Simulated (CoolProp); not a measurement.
A single-stage vapour-compression cycle with the fluid: evaporating at 255.15 K (dew point), condensing at 292.15 K (bubble point), superheat 8 K, subcooling 2 K, compressor efficiency 0.6, no pressure losses. The same conditions are run with several fluids, on thermodynamics alone (safety and materials aside).

The numbers come from the reference Helmholtz-energy equation of state of each fluid (R1234yf: Lemmon 2022; R115: Lemmon 2016; R123: Younglove 1994; CF3OCH3 (HFE-143m): Akasaka 2012; n-pentane: Thol 2019; hydrogen chloride: Thol 2018) in CoolProp.

```json
[
 {"fluid": "R1234yf", "cooling COP": "3.49", "pressure ratio": "?", "discharge temperature (K)": "313.7", "refrigerating effect (kJ/kg)": "136", "volumetric capacity (kJ/m³)": "1230"},
 {"fluid": "R115", "cooling COP": "3.36", "pressure ratio": "3.22", "discharge temperature (K)": "307.1", "refrigerating effect (kJ/kg)": "86.6", "volumetric capacity (kJ/m³)": "1570"},
 {"fluid": "R123", "cooling COP": "3.71", "pressure ratio": "5.44", "discharge temperature (K)": "328.6", "refrigerating effect (kJ/kg)": "159", "volumetric capacity (kJ/m³)": "?"},
 {"fluid": "CF3OCH3 (HFE-143m)", "cooling COP": "?", "pressure ratio": "3.73", "discharge temperature (K)": "?", "refrigerating effect (kJ/kg)": "169", "volumetric capacity (kJ/m³)": "1050"},
 {"fluid": "n-pentane", "cooling COP": "3.71", "pressure ratio": "5.41", "discharge temperature (K)": "319.1", "refrigerating effect (kJ/kg)": "332", "volumetric capacity (kJ/m³)": "111"},
 {"fluid": "hydrogen chloride", "cooling COP": "3.11", "pressure ratio": "?", "discharge temperature (K)": "380.3", "refrigerating effect (kJ/kg)": "289", "volumetric capacity (kJ/m³)": "?"}
]
```

Problem. What belongs in the gaps?

Solution. 
- R1234yf, pressure ratio: 3.52
- R123, volumetric capacity (kJ/m³): 150
- CF3OCH3 (HFE-143m), cooling COP: 3.56
- CF3OCH3 (HFE-143m), discharge temperature (K): 321.0
- hydrogen chloride, pressure ratio: 2.63
- hydrogen chloride, volumetric capacity (kJ/m³): 8990
